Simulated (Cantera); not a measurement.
Charge: 1 mol CHF₃, 9.5 mol H₂, at 1225 K and 240 Pa.

Cantera equilibrium calculation (NASA polynomials, part measured and part estimated; ideal gas, pure solids and liquids). Candidate condensed phases: C, C₆H₆, C₇H₈, C₈H₁₈; 95 gas species. Rates play no part.

Base state: H₂ 0.739, HF 0.261, CH₄ 1.72e-5 (mole fractions); condensed: C(graphite).

Q: What changes in the equilibrium state with this change: H₂ from 9.5 to 0.061 mol?

A: 
```tsv
species	before	after
HF	0.261	0.705
CF₄	<1e-9	0.295
H₂	0.739	<1e-9
CH₄	1.72e-5	<1e-9
C(graphite), mol	1.000	0.530
```
Gases not in the tables: C₂F₆ and larger saturated fluorocarbons.

Q: What changes in the equilibrium state with this change: temperature from 1225 K to 2250 K?

A: 
| species | before | after |
|---|---|---|
| H₂ | 0.739 | 0.632 |
| HF | 0.261 | 0.245 |
| H | 5.47e-6 | 0.121 |
| F | <1e-9 | 4.74e-5 |
| C₂H₂ (acetylene) | 1.20e-7 | 0.00212 |
| C₂H | <1e-9 | 1.60e-5 |
| C(graphite), mol | 1.000 | 0.948 |

Q: What changes in the equilibrium state with this change: H₂ from 9.5 to 0.86 mol?

A: 
```csv
species,before,after
HF,0.261,0.975
CF₄,<1e-9,0.0251
H₂,0.739,3.81e-9
CH₄,1.72e-5,<1e-9
"C(graphite), mol",1.000,0.930
```
Gases not in the tables: C₂F₆ and larger saturated fluorocarbons.
